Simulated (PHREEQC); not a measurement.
Part of a PHREEQC output (ion-association model, wateq4f.dat) (species under 1e-09 mol/kgw left out):

```
Initial solution 1.

-----------------------------Solution composition------------------------------

	Elements           Molality       Moles

	Cl                8.800e-05   8.800e-05
	Cu(2)             4.400e-05   4.400e-05
	F                 6.100e-03   6.100e-03
	Na                5.461e-01   5.461e-01
	S(6)              3.800e-01   3.800e-01
	Zn                1.100e-01   1.100e-01

----------------------------Description of solution----------------------------

                                       pH  =   5.890      Charge balance
                                       pe  =   4.000
                        Activity of water  =   0.986
                 Ionic strength (mol/kgw)  =   7.773e-01
                       Mass of water (kg)  =   1.000e+00
                 Total alkalinity (eq/kg)  =   1.764e-16
                       Temperature (°C)  =  35.00
                  Electrical balance (eq)  =   5.278e-15
 Percent error, 100*(Cat-|An|)/(Cat+|An|)  =   0.00
                               Iterations  =  11
                                  Total H  = 1.110125e+02
                                  Total O  = 5.702623e+01

----------------------------Distribution of species----------------------------

                                               Log       Log       Log    mole V
   Species          Molality    Activity  Molality  Activity     Gamma  cm³/mol

   H+              1.724e-06   1.289e-06    -5.763    -5.890    -0.126      0.00
   OH-             2.648e-08   1.571e-08    -7.577    -7.804    -0.227     (0)
   H2O             5.551e+01   9.856e-01     1.744    -0.006     0.000     18.12
Cl            8.800e-05
   Cl-             8.569e-05   5.222e-05    -4.067    -4.282    -0.215     (0)
   ZnCl+           2.302e-06   1.414e-06    -5.638    -5.849    -0.212     (0)
   ZnOHCl          7.264e-09   8.688e-09    -8.139    -8.061     0.078     (0)
   CuCl+           1.561e-09   9.589e-10    -8.807    -9.018    -0.212     (0)
Cu(2)         4.400e-05
   CuSO4           2.383e-05   2.850e-05    -4.623    -4.545     0.078     (0)
   Cu+2            1.972e-05   4.248e-06    -4.705    -5.372    -0.667     (0)
   CuF+            3.442e-07   2.598e-07    -6.463    -6.585    -0.122     (0)
   CuOH+           5.289e-08   3.250e-08    -7.277    -7.488    -0.212     (0)
   Cu(OH)2         4.342e-08   5.193e-08    -7.362    -7.285     0.078     (0)
   Cu2(OH)2+2      3.722e-09   1.208e-09    -8.429    -8.918    -0.489     (0)
   CuCl+           1.561e-09   9.589e-10    -8.807    -9.018    -0.212     (0)
F             6.100e-03
   F-              5.183e-03   3.075e-03    -2.285    -2.512    -0.227     (0)
   NaF             4.834e-04   5.782e-04    -3.316    -3.238     0.078     (0)
   ZnF+            4.269e-04   3.222e-04    -3.370    -3.492    -0.122     (0)
   HF              5.970e-06   7.140e-06    -5.224    -5.146     0.078     (0)
   CuF+            3.442e-07   2.598e-07    -6.463    -6.585    -0.122     (0)
   HF2-            1.516e-07   8.995e-08    -6.819    -7.046    -0.227     (0)
Na            5.461e-01
   Na+             4.650e-01   3.268e-01    -0.333    -0.486    -0.153     (0)
   NaSO4-          8.063e-02   5.352e-02    -1.094    -1.272    -0.178     (0)
   NaF             4.834e-04   5.782e-04    -3.316    -3.238     0.078     (0)
S(6)          3.800e-01
   SO4-2           1.838e-01   3.073e-02    -0.736    -1.512    -0.777     (0)
   NaSO4-          8.063e-02   5.352e-02    -1.094    -1.272    -0.178     (0)
   ZnSO4           4.263e-02   5.098e-02    -1.370    -1.293     0.078     (0)
   Zn(SO4)2-2      3.643e-02   1.182e-02    -1.438    -1.927    -0.489     (0)
   CuSO4           2.383e-05   2.850e-05    -4.623    -4.545     0.078     (0)
   HSO4-           7.623e-06   4.830e-06    -5.118    -5.316    -0.198     (0)
Zn            1.100e-01
   ZnSO4           4.263e-02   5.098e-02    -1.370    -1.293     0.078     (0)
   Zn(SO4)2-2      3.643e-02   1.182e-02    -1.438    -1.927    -0.489     (0)
   Zn+2            3.049e-02   6.569e-03    -1.516    -2.183    -0.667     (0)
   ZnF+            4.269e-04   3.222e-04    -3.370    -3.492    -0.122     (0)
   ZnOH+           1.521e-05   1.148e-05    -4.818    -4.940    -0.122     (0)
   ZnCl+           2.302e-06   1.414e-06    -5.638    -5.849    -0.212     (0)
   Zn(OH)2         4.046e-08   4.838e-08    -7.393    -7.315     0.078     (0)
   ZnOHCl          7.264e-09   8.688e-09    -8.139    -8.061     0.078     (0)

------------------------------Saturation indices-------------------------------

  Phase               SI** log IAP   log K(308 K,   1 atm)

  Antlerite        -2.38      5.91    8.29  Cu3(OH)4SO4
  Atacamite        -4.27      2.63    6.90  Cu2(OH)3Cl
  Bianchite        -1.96     -3.73   -1.77  ZnSO4:6H2O
  Brochantite      -3.04     12.30   15.34  Cu4(OH)6SO4
  Chalcanthite     -4.31     -6.92   -2.61  CuSO4:5H2O
  Cu(OH)2          -1.88      6.40    8.28  Cu(OH)2
  CuF2             -9.46    -10.40   -0.94  CuF2
  CuF2:2H2O        -5.77    -10.41   -4.64  CuF2:2H2O
  CuOCuSO4        -11.17     -0.48   10.68  CuO:CuSO4
  CuSO4            -9.46     -6.88    2.58  CuSO4
  Goslarite        -1.86     -3.74   -1.88  ZnSO4:7H2O
  H2(g)           -19.78    -22.97   -3.19  H2
  H2O(g)           -1.27     -0.01    1.26  H2O
  Halite           -6.37     -4.77    1.60  NaCl
  Langite          -3.55     12.30   15.85  Cu4(OH)6SO4:H2O
  Melanothallite  -17.37    -13.94    3.44  CuCl2
  Mirabilite       -1.88     -2.55   -0.66  Na2SO4:10H2O
  O2(g)           -40.37    -43.33   -2.96  O2
  Tenorite         -0.86      6.40    7.26  CuO
  Thenardite       -2.29     -2.48   -0.19  Na2SO4
  Zincite(c)       -1.03      9.59   10.62  ZnO
  Zincosite        -6.25     -3.69    2.55  ZnSO4
  Zn(OH)2-a        -2.87      9.58   12.45  Zn(OH)2
  Zn(OH)2-b        -2.17      9.58   11.75  Zn(OH)2
  Zn(OH)2-c        -2.62      9.58   12.20  Zn(OH)2
  Zn(OH)2-e        -1.92      9.58   11.50  Zn(OH)2
  Zn(OH)2-g        -2.13      9.58   11.71  Zn(OH)2
  Zn2(OH)2SO4      -1.61      5.89    7.50  Zn2(OH)2SO4
  Zn2(OH)3Cl       -6.20      9.00   15.20  Zn2(OH)3Cl
  Zn3O(SO4)2      -15.34      2.20   17.55  ZnO:2ZnSO4
  Zn4(OH)6SO4      -3.34     25.06   28.40  Zn4(OH)6SO4
  Zn5(OH)8Cl2     -10.91     27.59   38.50  Zn5(OH)8Cl2
  ZnCl2           -17.36    -10.75    6.61  ZnCl2
  ZnF2             -5.38     -7.21   -1.83  ZnF2
  ZnMetal         -35.06    -10.18   24.88  Zn
  ZnO(a)           -1.72      9.59   11.31  ZnO
  ZnSO4:H2O        -2.88     -3.70   -0.82  ZnSO4:H2O

**For a gas, SI = log10(fugacity). Fugacity = pressure * phi / 1 atm.
  For ideal gases, phi = 1.
```

Question: What share of the Cl does its main species hold, and what mean charge does dissolved Cl carry?

Answer: Cl- holds 97 % of the Cl; over all its species the charge per Cl is -0.95.

Precipitation was switched off in this run. Caution: at this ionic strength the ion-association model is outside its range; a Pitzer model would be the better tool where its parameters exist. Rows of some solids may be left out of the saturation table. The pe isn't typed and stays at its default of 4, so the indices of metals, sulfur and redox gases mean little. Solids whose constants lack an enthalpy keep their 25 °C log K in the table.
